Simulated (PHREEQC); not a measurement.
2.3 mol of Pyrite (FeS2) reacts with 1 kg of water holding 0.018 mol HCl at 25 °C by the database's rate law, with log area 0.6 (m² per mol), exponents 0.67, 0.5 (O2) and -0.11 (H+). O2 is buffered at 0.21 atm. The system is closed to CO2. Nothing may precipitate in this run.

Equilibrium calculation in PHREEQC: ion-association model, phreeqc.dat.

```
time (s)    pH  dissolved Fe (mol/kgw)  dissolved S (mol/kgw)
--------  ----  ----------------------  ---------------------
400       1.79                 6.01e-7                1.20e-6
634       1.79                 9.52e-7                1.90e-6
1000      1.79                 1.50e-6                3.00e-6
1590      1.79                 2.39e-6                4.77e-6
2520      1.79                 3.78e-6                7.57e-6
4000      1.79                 6.01e-6                1.20e-5
6340      1.79                 9.52e-6                1.90e-5
10000     1.79                 1.50e-5                3.00e-5
15900     1.79                 2.39e-5                4.77e-5
25200     1.79                 3.78e-5                7.57e-5
40000     1.79                 6.01e-5               0.000120
63400     1.79                 9.52e-5               0.000190
100000    1.79                0.000150               0.000300
159000    1.79                0.000239               0.000477
252000    1.79                0.000378               0.000756
400000    1.79                0.000600                0.00120
```

Along this series the solution becomes supersaturated in solids that the run did not let form, among them Hematite.
